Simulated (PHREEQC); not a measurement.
Part of a PHREEQC output (ion-association model, wateq4f.dat) (species under 1e-09 mol/kgw left out):

```
Initial solution 1.

-----------------------------Solution composition------------------------------

	Elements           Molality       Moles

	K                 2.440e-02   2.440e-02
	P                 1.100e-02   1.100e-02
	S(6)              8.900e-03   8.900e-03

----------------------------Description of solution----------------------------

                                       pH  =   2.847      Charge balance
                                       pe  =   4.000
                        Activity of water  =   0.999
                 Ionic strength (mol/kgw)  =   3.253e-02
                       Mass of water (kg)  =   1.000e+00
                 Total alkalinity (eq/kg)  =  -4.400e-03
                       Temperature (°C)  =  40.00
                  Electrical balance (eq)  =  -8.327e-17
 Percent error, 100*(Cat-|An|)/(Cat+|An|)  =  -0.00
                               Iterations  =  10
                                  Total H  = 1.110388e+02
                                  Total O  = 5.558582e+01

----------------------------Distribution of species----------------------------

                                               Log       Log       Log    mole V
   Species          Molality    Activity  Molality  Activity     Gamma  cm³/mol

   H+              1.639e-03   1.423e-03    -2.785    -2.847    -0.061      0.00
   H2O             5.551e+01   9.992e-01     1.744    -0.000     0.000     18.16
K             2.440e-02
   K+              2.362e-02   1.975e-02    -1.627    -1.704    -0.078     (0)
   KSO4-           7.775e-04   6.595e-04    -3.109    -3.181    -0.071     (0)
   KHPO4-          1.656e-08   1.405e-08    -7.781    -7.852    -0.071     (0)
P             1.100e-02
   H2PO4-          9.097e-03   7.717e-03    -2.041    -2.113    -0.071     (0)
   H3PO4           1.902e-03   1.916e-03    -2.721    -2.718     0.003     (0)
   HPO4-2          7.133e-07   3.648e-07    -6.147    -6.438    -0.291     (0)
   KHPO4-          1.656e-08   1.405e-08    -7.781    -7.852    -0.071     (0)
S(6)          8.900e-03
   SO4-2           7.263e-03   3.704e-03    -2.139    -2.431    -0.292     (0)
   HSO4-           8.595e-04   7.240e-04    -3.066    -3.140    -0.075     (0)
   KSO4-           7.775e-04   6.595e-04    -3.109    -3.181    -0.071     (0)

------------------------------Saturation indices-------------------------------

  Phase               SI** log IAP   log K(313 K,   1 atm)

  H2(g)           -13.69    -16.91   -3.21  H2
  H2O(g)           -1.14     -0.00    1.14  H2O
  O2(g)           -50.98    -53.96   -2.98  O2

**For a gas, SI = log10(fugacity). Fugacity = pressure * phi / 1 atm.
  For ideal gases, phi = 1.
```

**Question.** What share of the P does its main species hold, and what mean charge does dissolved P carry?

**Answer.** H2PO4- holds 83 % of the P; over all its species the charge per P is -0.83.

This is a speciation only: nothing precipitates in the calculation. H3PO4, which wateq4f.dat lacks, is added to it with the constant of phreeqc.dat. Constants without temperature data keep their 25 °C values here. Rows of some solids may be left out of the saturation table. The pe isn't typed and stays at its default of 4, so the indices of metals, sulfur and redox gases mean little. Solids whose constants lack an enthalpy keep their 25 °C log K in the table.
